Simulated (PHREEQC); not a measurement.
Acid mine or pickling water: an equilibrium model

Synthetic water in mg/L, 25 °C, pH 2.99, pe 10.4:

```json
[
 {"constituent": "Na", "mg/L": "209"},
 {"constituent": "K", "mg/L": "11.3"},
 {"constituent": "Ca", "mg/L": "12.6"},
 {"constituent": "Mg", "mg/L": "1.54"},
 {"constituent": "Cl", "mg/L": "43.4"},
 {"constituent": "S(6) as SO4", "mg/L": "534"},
 {"constituent": "Br", "mg/L": "0.652"},
 {"constituent": "Zn", "mg/L": "0.108"},
 {"constituent": "Cu(2)", "mg/L": "3.55"},
 {"constituent": "Ba", "mg/L": "0.782"}
]
```

Valence states are taken as typed.

Computed with PHREEQC (ion-association model, phreeqc.dat).

The ionic strength is 0.0166 mol/kgw, the specific conductance is 1600 µS/cm and the total alkalinity is -1.48 meq/kg. The charge-balance error is -2.7 %.

```json
[
 {"species": "Na+", "molality": "0.00896", "activity": "0.00790", "log γ": "-0.055"},
 {"species": "SO4-2", "molality": "0.00497", "activity": "0.00301", "log γ": "-0.218"},
 {"species": "Cl-", "molality": "0.00122", "activity": "0.00108", "log γ": "-0.057"},
 {"species": "H+", "molality": "0.00114", "activity": "0.00102", "log γ": "-0.048"},
 {"species": "HSO4-", "molality": "0.000340", "activity": "0.000299", "log γ": "-0.056"},
 {"species": "K+", "molality": "0.000283", "activity": "0.000248", "log γ": "-0.057"},
 {"species": "Ca+2", "molality": "0.000237", "activity": "0.000145", "log γ": "-0.214"}
]
```

This is a speciation only: nothing precipitates in the calculation. Saturation is exceeded, for instance for Barite; the values hold only as long as no solid forms.
